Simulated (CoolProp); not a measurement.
The fluid at 293.15 K and 0.0917 MPa expands adiabatically to 0.0158 MPa with isentropic efficiency 0.7. The same conditions are run with several fluids, on thermodynamics alone (safety and materials aside).

The numbers come from the reference Helmholtz-energy equation of state of each fluid (sulfur dioxide: Gao 2016; R404A: Lemmon 2003; CH3F (R41): Lemmon 2006; 1-butene: Lemmon 2005; vinyl chloride: Thol 2022) in CoolProp. Blends and air are pseudo-pure fits.

| fluid | work (kJ/kg) | final temperature (K) | final phase | final density (kg/m³) |
|---|---|---|---|---|
| sulfur dioxide | 39.2 | 228.0 | two-phase, vapour fraction 0.996 | 0.540 |
| R404A | 27.8 | 258.0 | gas | 0.722 |
| CH3F (R41) | 71.8 | 223.5 | gas | 0.290 |
| 1-butene | 48.0 | 257.4 | gas | 0.417 |
| vinyl chloride | 41.1 | 239.6 | gas | 0.499 |
